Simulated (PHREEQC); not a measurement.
# Brine: speciation

Make-up at 20 °C: 1.8 mol H2SO4 and 0.82 mol MgCl2 per kg of water. Closed to the air; pH follows from the charge balance.

Model: Pitzer model, pitzer.dat, run in PHREEQC.

Each row changes one thing in this solution. Precipitation was switched off in this run.

```tsv
case	pH	ionic strength (mol/kgw)	HSO4- (mol/kgw)	SO4-2 (mol/kgw)
as made	-0.97	5.17	1.34	0.456
temperature from 20 to 15 °C	-1.00	5.24	1.31	0.491
0.03 mol/kgw CO2 added	-0.97	5.17	[?]	0.454
MgCl2 from 0.82 to 0.738 mol/kgw	-0.93	4.94	1.34	0.461
MgCl2 replaced by SrCl2 at the same molality	-0.88	4.70	1.58	[?]
MgCl2 from 0.82 to 0.082 mol/kgw	-0.60	3.02	1.31	0.488
diluted 100-fold with water	1.64	0.0625	0.00803	0.00997
```

Task: Some entries are withheld; supply them.

Result: 
- 0.03 mol/kgw CO2 added, HSO4- (mol/kgw): 1.35
- MgCl2 replaced by SrCl2 at the same molality, SO4-2 (mol/kgw): 0.220

Some of these states are supersaturated (in Celestite, for instance). In brines, pH and single-ion activities rest on the MacInnes convention.
